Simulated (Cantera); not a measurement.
What does this Cantera script print?

```python
import numpy as np
import cantera as ct

gas_names = [...]  # 139 gases of nasa_gas.yaml made of C, H, N, O, Ti
cond_names = """
    C(gr) C6H6(L) C7H8(L) C8H18(L),n-octa H2O(s) H2O(L) Ti(a) Ti(b) Ti(L) TiC(s) TiC(L) TiN(s) TiN(L)
    TiO(a) TiO(b) TiO(L) TiO2(ru) TiO2(L) Ti2O3(a) Ti2O3(b) Ti2O3(L) Ti3O5(a) Ti3O5(b) Ti3O5(L) Ti4O7(s)
    Ti4O7(L)
""".split()


# ... load() reads the species with a 1 bar reference pressure and builds the phases ...
atoms = {
    'Ti(OiPr)4': {'Ti': 1, 'C': 12, 'H': 28, 'O': 4},
    'N2': {'N': 2},
}
top_T = {'C(gr)': 4500}  # K; cautious upper limits of use, not melting points


# ... equilibrate(T, P, feed) seeds the gas with the atoms and calls Mixture.equilibrate('TP', solver="vcs", rtol=1e-11, max_steps=5000) ...
results = []
feed = {'Ti(OiPr)4': 1, 'N2': 0.71}  # mol
P = 24000  # Pa
for T in [1198, 1273, 1348, 1423, 1498, 1573, 1648, 1723, 1798, 1873, 1948, 2023, 2098, 2173]:
    mix = equilibrate(T, P, feed)
    results.append((T, P, feed, dict(zip(mix.species_names, mix.species_moles))))

top = {s: max(r[3][s] / sum(r[3][g] for g in gas_names) for r in results) for s in gas_names}
cols = sorted((s for s in top if top[s] > 1e-05), key=lambda s: -top[s])[:9]
seen = [c for c in cond_names if any(r[3].get(c, 0) > 1e-12 for r in results)]
print("log10 of partial pressures in bar; condensed amounts in mol")
print(f"{'T/K':>10s}" + "".join(f"{s[:9]:>10s}" for s in cols + seen))
for T, P, feed, n in results:
    ng = sum(n[g] for g in gas_names)
    print(f"{T:10.4g}" + "".join(f"{np.log10(max(n[s] / ng * P / 1e5, 1e-99)):10.3f}" for s in cols)
          + "".join(f"{n.get(c, 0):10.4g}" for c in seen))
```

Output:

```
log10 of partial pressures in bar; condensed amounts in mol
       T/K        H2        CO        N2         H       HCN       CH4 C2H2,acet       H2O       HNC     C(gr)    TiC(s)    TiN(s)  Ti3O5(b)  Ti4O7(s)
      1198    -0.705    -1.498    -1.997    -7.073    -5.488    -3.204    -7.709    -3.779    -7.794     9.719         0         0         0      0.25
      1273    -0.706    -1.484    -1.999    -6.500    -5.150    -3.440    -7.136    -4.115    -7.299     9.646         0         0    0.3333         0
      1348    -0.727    -1.324    -2.327    -5.999    -5.022    -3.687    -6.647    -4.285    -7.033     8.457         0    0.7187   0.09377         0
      1423    -0.734    -1.278    -2.559    -5.545    -4.871    -3.888    -6.199    -4.523    -6.758     7.992         0         1         0         0
      1498    -0.744    -1.287    -2.109    -5.137    -4.408    -4.073    -5.799    -4.790    -6.184     7.203    0.7889    0.2111         0         0
      1573    -0.746    -1.290    -2.042    -4.764    -4.157    -4.229    -5.431    -5.019    -5.831      6.99         1         0         0         0
      1648    -0.746    -1.290    -2.043    -4.423    -3.958    -4.365    -5.096    -5.222    -5.541     6.987         1         0         0         0
      1723    -0.746    -1.290    -2.045    -4.112    -3.778    -4.490    -4.790    -5.408    -5.277     6.982         1         0         0         0
      1798    -0.747    -1.290    -2.047    -3.827    -3.613    -4.604    -4.510    -5.577    -5.035     6.974         1         0         0         0
      1873    -0.747    -1.290    -2.050    -3.564    -3.462    -4.709    -4.253    -5.733    -4.814     6.962         1         0         0         0
      1948    -0.748    -1.290    -2.053    -3.321    -3.323    -4.806    -4.016    -5.876    -4.611     6.945         1         0         0         0
      2023    -0.749    -1.291    -2.058    -3.096    -3.196    -4.896    -3.798    -6.010    -4.423     6.921         1         0         0         0
      2098    -0.750    -1.291    -2.064    -2.887    -3.079    -4.980    -3.596    -6.133    -4.251      6.89         1         0         0         0
      2173    -0.752    -1.292    -2.071    -2.693    -2.971    -5.059    -3.409    -6.249    -4.091     6.848         1         0         0         0
```

Equilibrium computed with Cantera from the NASA thermochemical tables; the gas is ideal and each condensed phase is pure. The feed counts by its element totals alone. Mutual solubility and eutectic melting of coexisting phases are not modelled. TiN, TiC: taken at fixed stoichiometry. Condensed phases not in the tables: Magnéli phases beyond Ti4O7, solid solutions among these carbides, nitrides and lower oxides.
